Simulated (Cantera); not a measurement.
A Cantera script and what it prints.

```python
import numpy as np
import cantera as ct

gas_names = """
    CL2 FeCL3 AL2CL6 BCL3
""".split()
cond_names = """
    Fe(a) Fe(c) Fe(d) Fe(L) K(cr) K(L) KCL(s) KCL(L) AL(cr) AL(L) B(b) B(L)
""".split()


# ... load() reads the species with a 1 bar reference pressure and builds the phases ...
species = {s.name: s for s in load("nasa_gas.yaml", gas_names) + load("nasa_condensed.yaml", cond_names)}
# Each term lists the table entries of one substance; the one whose range holds T is used.
reactions = {
    '0.6667 Fe + Cl2(g) = 0.6667 FeCl3(g)':
        [(-0.6666666666666666, ['Fe(a)', 'Fe(c)', 'Fe(d)', 'Fe(L)']), (-1, ['CL2']), (0.6666666666666666, ['FeCL3'])],
    '2 K + Cl2(g) = 2 KCl':
        [(-2, ['K(cr)', 'K(L)']), (-1, ['CL2']), (2, ['KCL(s)', 'KCL(L)'])],
    '0.6667 Al + Cl2(g) = 0.3333 Al2Cl6(g)':
        [(-0.6666666666666666, ['AL(cr)', 'AL(L)']), (-1, ['CL2']), (0.3333333333333333, ['AL2CL6'])],
    '0.6667 B + Cl2(g) = 0.6667 BCl3(g)':
        [(-0.6666666666666666, ['B(b)', 'B(L)']), (-1, ['CL2']), (0.6666666666666666, ['BCL3'])],
}


def pick(names, T):
    return next(species[n] for n in names if species[n].thermo.min_temp <= T <= species[n].thermo.max_temp)


results = []
for label, terms in reactions.items():
    print(label)
    print("     T/K   dH/kJ  dS/(J/K)   dG/kJ   log10 K")
    for T in [350, 550, 750, 950, 1150, 1350]:
        used = [(nu, pick(names, T)) for nu, names in terms]
        dH = sum(nu * s.thermo.h(T) for nu, s in used) / 1e6
        dS = sum(nu * s.thermo.s(T) for nu, s in used) / 1e3
        dG = dH - T * dS / 1e3
        logK = -dG * 1e6 / (ct.gas_constant * T * np.log(10))
        results.append((label, T, dH, dS, dG, logK, [s.name for _, s in used]))
        print(f"{T:8g} {dH:8.1f} {dS:8.1f} {dG:8.1f} {logK:8.2f}")
```

Output:

```
0.6667 Fe + Cl2(g) = 0.6667 FeCl3(g)
     T/K   dH/kJ  dS/(J/K)   dG/kJ   log10 K
     350   -168.7    -11.7   -164.6    24.57
     550   -169.0    -12.3   -162.2    15.41
     750   -169.8    -13.5   -159.7    11.12
     950   -171.6    -15.6   -156.8     8.62
    1150   -175.3    -19.1   -153.3     6.96
    1350   -177.0    -20.6   -149.3     5.78
2 K + Cl2(g) = 2 KCl
     T/K   dH/kJ  dS/(J/K)   dG/kJ   log10 K
     350   -877.7   -199.9   -807.7   120.54
     550   -875.7   -195.6   -768.1    72.95
     750   -872.2   -190.2   -729.5    50.81
     950   -867.0   -184.1   -692.1    38.05
    1150   -806.2   -126.0   -661.3    30.04
    1350   -797.7   -119.2   -636.8    24.64
0.6667 Al + Cl2(g) = 0.3333 Al2Cl6(g)
     T/K   dH/kJ  dS/(J/K)   dG/kJ   log10 K
     350   -431.8    -83.1   -402.7    60.09
     550   -431.1    -81.5   -386.2    36.68
     750   -430.4    -80.5   -370.0    25.77
     950   -437.3    -87.9   -353.8    19.45
    1150   -437.0    -87.6   -336.3    15.27
    1350   -436.7    -87.3   -318.8    12.33
0.6667 B + Cl2(g) = 0.6667 BCl3(g)
     T/K   dH/kJ  dS/(J/K)   dG/kJ   log10 K
     350   -268.6    -33.5   -256.9    38.34
     550   -268.7    -33.6   -250.2    23.76
     750   -268.7    -33.7   -243.5    16.96
     950   -268.9    -33.9   -236.7    13.01
    1150   -269.1    -34.1   -229.9    10.44
    1350   -269.3    -34.2   -223.1     8.63
```

Source: NASA polynomial tables (part measured, part estimated), evaluated in Cantera. Condensed species are held in their standard states even where they would react or evaporate.
